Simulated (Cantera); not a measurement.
An adiabatic, constant-pressure homogeneous reactor starts with 7.13 % C2H4, 19.5 % O2, 73.4 % N2, equivalence ratio 1.1, at 1750 K and 7500 Torr.

Cantera simulation using GRI-Mech 3.0 (53 species, 325 reactions); the numbers are that mechanism's predictions, not measurements. GRI-Mech 3.0 was tuned for natural gas; its chemistry of ethylene as a main component is partial and can be far from experiment. Above 3000 K some thermodynamic fits are extrapolated.

### Question
Predict: time of steepest temperature rise; temperature at 5.00 s; equilibrium temperature; x(O2) at 5.00 s; x(HO2) at 5.00 s; x(H2O) at 5.00 s; x(CO2) at 5.00 s.

### Answer
| Quantity | Value |
|---|---|
| time of steepest temperature rise | 1.82 µs |
| temperature at 5.00 s | 3118 K |
| equilibrium temperature | 3118 K |
| x(O2) at 5.00 s | 0.0153 (gas-phase equilibrium 0.0153) |
| x(HO2) at 5.00 s | 1.31e-5 (gas-phase equilibrium 1.31e-5) |
| x(H2O) at 5.00 s | 0.102 (gas-phase equilibrium 0.102) |
| x(CO2) at 5.00 s | 0.0584 (gas-phase equilibrium 0.0584) |
